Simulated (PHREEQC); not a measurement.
**Acid mine or pickling water: an equilibrium model**

Synthetic water in mg/L, 25 °C, pH 3.47, pe 12.2:

| constituent | mg/L |
|---|---|
| Na | 554 |
| K | 138 |
| Ca | 514 |
| Mg | 33.7 |
| Cl | 43.3 |
| S(6) as SO4 | 2700 |
| Cu(2) | 5.85 |
| Zn | 21.6 |
| Al | 1.16 |

Valence states are taken as typed.

Computed with PHREEQC (ion-association model, phreeqc.dat).

Question: Give the saturation index SI = log(IAP/K) of Gibbsite (Al(OH)3), Gypsum (CaSO4:2H2O), before anything precipitates. Which could form?

Answer: Gibbsite -3.75; Gypsum +0.04. Supersaturated: Gypsum. (pH 3.47.)
